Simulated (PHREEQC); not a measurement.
PHREEQC input (Pitzer model, pitzer.dat):

```
SOLUTION 1
  temp 25
  units mol/kgw
  pH 7 charge
  Cl 1.45
  K 1.45
END
```

Output (species under 1e-08 mol/kgw left out):

```
Initial solution 1.

-----------------------------Solution composition------------------------------

	Elements           Molality       Moles

	Cl                1.450e+00   1.450e+00
	K                 1.450e+00   1.450e+00

----------------------------Description of solution----------------------------

                                       pH  =   6.951      Charge balance
                                       pe  =   4.000
    Specific Conductance (µS/cm,  25°C)  = 126111
                        Density (g/cm³)  =   1.06009
                               Volume (L)  =   1.04529
                        Activity of water  =   0.954
                 Ionic strength (mol/kgw)  =   1.450e+00
                       Mass of water (kg)  =   1.000e+00
                 Total alkalinity (eq/kg)  =  -1.981e-17
                       Temperature (°C)  =  25.00
                  Electrical balance (eq)  =   1.581e-14
 Percent error, 100*(Cat-|An|)/(Cat+|An|)  =   0.00
                               Iterations  =   6
                         Gamma iterations  =   4
                      Osmotic coefficient  =   0.90355
                         Density of water  =   0.99704
                                  Total H  = 1.110124e+02
                                  Total O  = 5.550622e+01

----------------------------Distribution of species----------------------------

                                                    MacInnes  MacInnes
                                MacInnes       Log       Log       Log    mole V
   Species          Molality    Activity  Molality  Activity     Gamma  cm³/mol

   H+              1.253e-07   1.121e-07    -6.902    -6.951    -0.049      0.00
   OH-             1.253e-07   8.616e-08    -6.902    -7.065    -0.163     -1.42
   H2O             5.551e+01   9.539e-01     1.744    -0.021     0.000     18.07
Cl            1.450e+00
   Cl-             1.450e+00   8.486e-01     0.161    -0.071    -0.233     19.12
K             1.450e+00
   K+              1.450e+00   8.486e-01     0.161    -0.071    -0.233     10.07

------------------------------Saturation indices-------------------------------

  Phase               SI** log IAP   log K(298 K,   1 atm)

  H2O(g)           -1.52     -0.02    1.50  H2O
  Sylvite          -1.04     -0.14    0.90  KCl

**For a gas, SI = log10(fugacity). Fugacity = pressure * phi / 1 atm.
  For ideal gases, phi = 1.
```

Precipitation was switched off in this run. Rows of some solids may be left out of the saturation table. The pe isn't typed and stays at its default of 4, so the indices of metals, sulfur and redox gases mean little.
